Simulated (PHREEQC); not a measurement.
Part of a PHREEQC output (ion-association model, phreeqc.dat) (species under 1e-09 mol/kgw left out):

```
Initial solution 1.

-----------------------------Solution composition------------------------------

	Elements           Molality       Moles

	Na                5.200e-03   5.200e-03
	S(6)              2.600e-03   2.600e-03

----------------------------Description of solution----------------------------

                                       pH  =   7.030      Charge balance
                                       pe  =   4.000
    Specific Conductance (µS/cm,  25°C)  = 604
                        Density (g/cm³)  =   0.99738
                               Volume (L)  =   1.00300
                        Activity of water  =   1.000
                 Ionic strength (mol/kgw)  =   7.708e-03
                       Mass of water (kg)  =   1.000e+00
                 Total alkalinity (eq/kg)  =  -3.462e-18
                       Temperature (°C)  =  25.00
                  Electrical balance (eq)  =  -6.645e-13
 Percent error, 100*(Cat-|An|)/(Cat+|An|)  =  -0.00
                               Iterations  =   4
                                  Total H  = 1.110124e+02
                                  Total O  = 5.551662e+01

----------------------------Distribution of species----------------------------

                                               Log       Log       Log    mole V
   Species          Molality    Activity  Molality  Activity     Gamma  cm³/mol

   OH-             1.190e-07   1.084e-07    -6.924    -6.965    -0.041     -4.05
   H+              1.013e-07   9.336e-08    -6.994    -7.030    -0.036      0.00
   H2O             5.551e+01   9.999e-01     1.744    -0.000     0.000     18.07
Na            5.200e-03
   Na+             5.154e-03   4.707e-03    -2.288    -2.327    -0.039     -1.40
   NaSO4-          4.590e-05   4.199e-05    -4.338    -4.377    -0.039     14.22
S(6)          2.600e-03
   SO4-2           2.554e-03   1.780e-03    -2.593    -2.750    -0.157     14.72
   NaSO4-          4.590e-05   4.199e-05    -4.338    -4.377    -0.039     14.22
   HSO4-           1.771e-08   1.616e-08    -7.752    -7.792    -0.040     40.33

------------------------------Saturation indices-------------------------------

  Phase               SI** log IAP   log K(298 K,   1 atm)

  H2(g)           -22.11    -25.21   -3.10  H2
  H2O(g)           -1.50     -0.00    1.50  H2O
  O2(g)           -39.07    -41.96   -2.89  O2

**For a gas, SI = log10(fugacity). Fugacity = pressure * phi / 1 atm.
  For ideal gases, phi = 1.
```

Task: What share of the S does its main species hold, and what mean charge does dissolved S carry?

Result: SO4-2 holds 98 % of the S; over all its species the charge per S is -1.98.

This is a speciation only: nothing precipitates in the calculation. Complexes and solids missing from the database can't appear. Rows of some solids may be left out of the saturation table. The pe isn't typed and stays at its default of 4, so the indices of metals, sulfur and redox gases mean little.
